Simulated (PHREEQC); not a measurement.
PHREEQC input (ion-association model, phreeqc.dat):

```
SOLUTION 1
  temp 20
  units mol/kgw
  pH 7 charge
  F 0.0738
  K 0.0058
  Si 4.8e-06
END
```

Output:

```
Initial solution 1.

-----------------------------Solution composition------------------------------

	Elements           Molality       Moles

	F                 7.380e-02   7.380e-02
	K                 5.800e-03   5.800e-03
	Si                4.800e-06   4.800e-06

----------------------------Description of solution----------------------------

                                       pH  =   2.283      Charge balance
                                       pe  =   4.000
    Specific Conductance (µS/cm,  20°C)  = 2430
                        Density (g/cm³)  =   0.99908
                               Volume (L)  =   1.00262
                        Activity of water  =   0.999
                 Ionic strength (mol/kgw)  =   1.153e-02
                       Mass of water (kg)  =   1.000e+00
                 Total alkalinity (eq/kg)  =  -6.800e-02
                       Temperature (°C)  =  20.00
                  Electrical balance (eq)  =  -6.070e-18
 Percent error, 100*(Cat-|An|)/(Cat+|An|)  =  -0.00
                               Iterations  =  16
                                  Total H  = 1.110804e+02
                                  Total O  = 5.550622e+01

----------------------------Distribution of species----------------------------

                                               Log       Log       Log    mole V
   Species          Molality    Activity  Molality  Activity     Gamma  cm³/mol

   H+              5.730e-03   5.211e-03    -2.242    -2.283    -0.041      0.00
   OH-             1.466e-12   1.312e-12   -11.834   -11.882    -0.048     -4.25
   H2O             5.551e+01   9.986e-01     1.744    -0.001     0.000     18.05
F             7.380e-02
   HF              6.016e-02   6.032e-02    -1.221    -1.220     0.001     12.26
   F-              9.432e-03   8.438e-03    -2.025    -2.074    -0.048     -1.32
   HF2-            2.088e-03   1.873e-03    -2.680    -2.727    -0.047     21.88
   SiF6-2          4.800e-06   3.137e-06    -5.319    -5.504    -0.185     42.50
H(0)          4.033e-16
   H2              2.017e-16   2.022e-16   -15.695   -15.694     0.001     28.61
K             5.800e-03
   K+              5.800e-03   5.191e-03    -2.237    -2.285    -0.048      8.90
O(0)          0.000e+00
   O2              0.000e+00   0.000e+00   -62.635   -62.634     0.001     29.98
Si            4.800e-06
   SiF6-2          4.800e-06   3.137e-06    -5.319    -5.504    -0.185     42.50
   H4SiO4          4.836e-15   4.849e-15   -14.315   -14.314     0.001     52.53
   H3SiO4-         1.279e-22   1.146e-22   -21.893   -21.941    -0.048     27.90
   H2SiO4-2        1.629e-33   1.070e-33   -32.788   -32.971    -0.183     (0)

------------------------------Saturation indices-------------------------------

  Phase               SI** log IAP   log K(293 K,   1 atm)

  Chalcedony      -10.70    -14.31   -3.61  SiO2
  H2(g)           -12.61    -15.69   -3.09  H2
  H2O(g)           -1.63     -0.00    1.63  H2O
  O2(g)           -59.78    -62.63   -2.85  O2
  Quartz          -10.26    -14.31   -4.06  SiO2
  SiO2(a)         -11.56    -14.31   -2.75  SiO2

**For a gas, SI = log10(fugacity). Fugacity = pressure * phi / 1 atm.
  For ideal gases, phi = 1.
```

This is a speciation only: nothing precipitates in the calculation. SiF6-2 is the database's only silicon fluoride. Rows of some solids may be left out of the saturation table. The pe isn't typed and stays at its default of 4, so the indices of metals, sulfur and redox gases mean little. The printed conductance leaves out ions that have no diffusion coefficient in the database.
